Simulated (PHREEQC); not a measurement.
Model water analysis in mg/L, 80 °C, pH 7.52, pe -1.6: Na 6460; K 348; Ca 423; Mg 1120; Cl 10600; S(6) as SO4 4600; Alkalinity as HCO3 55.2; Zn 11; Li 2.42; Si as SiO2 3.86; Sr 250; Ba 2.75; Fe(2) 22.9.

Valence states are taken as typed.

All values are PHREEQC results (ion-association model, phreeqc.dat), not measurements.

This is a speciation only: nothing precipitates in the calculation.

Q: Order these Zn species by the share of Zn that they hold, largest first: ZnCl+, ZnOH+, ZnCl2, Zn+2, ZnSO4.

A: ZnCl+ (39 %), Zn+2 (31 %), ZnOH+ (11 %), ZnSO4 (6.9 %), ZnCl2 (5.5 %)

The pH is 7.52 and the ionic strength 0.421 mol/kgw. The solution is supersaturated, for example in Barite, Celestite, so a real one may precipitate; this is no full list. Away from 25 °C the constants follow the database's enthalpies or fits; those with neither stay at their 25 °C values.
